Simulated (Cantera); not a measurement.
Input (Python, Cantera):

```python
import numpy as np
import cantera as ct

gas = ct.Solution("gri30.yaml")
gas.TPX = 525, 101325, {'C2H4': 1, 'O2': 7.6, 'N2': 21.9}
inlet = ct.Reservoir(gas, clone=True)
gas.equilibrate("HP")  # start burning
reactor = ct.IdealGasConstPressureReactor(gas, energy="on", clone=False)
exhaust = ct.Reservoir(gas, clone=True)
tau = [0.16, 0.071, 0.031, 0.014, 0.006, 0.0026, 0.0011, 0.0005, 0.00022, 9.5e-05, 4.2e-05][0]
for a, b in ((inlet, reactor), (reactor, exhaust)):
    ct.MassFlowController(a, b, mdot=lambda t: reactor.mass / tau)
net = ct.ReactorNet([reactor])
show = ['C2H4', 'O2', 'H', 'CO', 'CH2CO', 'NO']

rows = []
print(f"{'tau/s':>10s}{'T/K':>9s}" + "".join(f"{s:>11s}" for s in show))
for tau in [0.16, 0.071, 0.031, 0.014, 0.006, 0.0026, 0.0011, 0.0005, 0.00022, 9.5e-05, 4.2e-05]:
    net.initial_time = 0.0
    net.advance(30 * tau)
    before = gas.X
    net.advance(40 * tau)
    drift = np.max(np.abs(gas.X - before) / (gas.X + 1e-9))
    rows.append([gas.T, *gas[show].X, drift])
    print(f"{tau:10.3e}{gas.T:9.1f}" + "".join(f"{x:11.3e}" for x in gas[show].X))
```

It prints:

```
     tau/s      T/K       C2H4         O2          H         CO      CH2CO         NO
 1.600e-01   1740.2  4.041e-06  1.506e-01  7.806e-06  2.615e-04  2.699e-06  2.022e-05
 7.100e-02   1736.7  6.467e-06  1.506e-01  1.669e-05  4.461e-04  4.587e-06  1.750e-05
 3.100e-02   1731.1  1.025e-05  1.506e-01  3.649e-05  7.687e-04  7.693e-06  1.459e-05
 1.400e-02   1722.7  1.581e-05  1.506e-01  7.664e-05  1.291e-03  1.236e-05  1.160e-05
 6.000e-03   1708.5  2.514e-05  1.507e-01  1.651e-04  2.232e-03  2.004e-05  8.699e-06
 2.600e-03   1686.4  4.052e-05  1.510e-01  3.378e-04  3.806e-03  3.163e-05  6.547e-06
 1.100e-03   1651.2  6.967e-05  1.517e-01  6.568e-04  6.564e-03  5.016e-05  5.034e-06
 5.000e-04   1602.5  1.257e-04  1.534e-01  1.090e-03  1.085e-02  7.843e-05  3.814e-06
 2.200e-04   1527.1  2.851e-04  1.575e-01  1.535e-03  1.849e-02  1.398e-04  2.192e-06
 9.500e-05    525.0  3.279e-02  2.492e-01  7.749e-28  4.837e-15  1.999e-16  3.697e-21
 4.200e-05    525.0  3.279e-02  2.492e-01 -1.805e-30 -1.126e-17 -4.651e-19 -8.603e-24
```

Cantera simulation using GRI-Mech 3.0 (53 species, 325 reactions); the numbers are that mechanism's predictions, not measurements. GRI-Mech 3.0 was tuned for natural gas; its chemistry of ethylene as a main component is partial and can be far from experiment.
